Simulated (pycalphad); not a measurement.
All values are pycalphad results on the COST 507 light-alloy database (1999) (1 atm), not direct measurements. These are 1990s assessments: newer ones move some temperatures and phases. Phase fractions are per mole of atoms.

**Question.** Give the equilibrium state of Al-22.57N (wt.%) at 527 °C.

**Answer.** 
```
T = 800.00 K, P = 101325 Pa, N = 1 mol of atoms
G = -132517 J/mol, H = -102990 J/mol, S = 36.91 J/(mol K)  (SER reference)
chemical potentials (J/mol): Al -30173, N -314777
phase             fraction      x(Al)       x(N)
ALN                 0.7192     0.5000     0.5000
FCC_A1              0.2808     1.0000      1e-14
```

**Question.** Give the equilibrium state of Al-22.57N (wt.%) at 752 °C.

**Answer.** ALN, fraction 0.719, with 34.2 N wt.%; liquid, fraction 0.281, with 0.02 N wt.%.

Database names, with the compositions (at.%) that they take in these runs: ALN: Al 50 N 50. FCC_A1 is fcc.
